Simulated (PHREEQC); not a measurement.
4.1 g of hydrous ferric oxide (600 m²/g; 0.2 weak and 0.005 strong sites per Fe, Dzombak-Morel constants, diffuse double layer) in 1 kg of water with 0.05 mol/kgw of an inert sodium salt and 0.0025 mol/kgw NaAsO2, at 25 °C; the pH is set by adding NaOH or the inert anion's acid. No oxygen is let in. CO2 from the air is kept out. No solid was allowed to form.

All values are PHREEQC results (ion-association model, wateq4f.dat), not measurements.

Task: Predict surface charge σ (C/m²) at pH = 4, 7, 7.38, 8.12.

Result: 
| pH | surface charge σ (C/m²) |
|---|---|
| 4 | 0.237 |
| 7 | 0.033 |
| 7.38 | 0.020 |
| 8.12 | 0.000 |
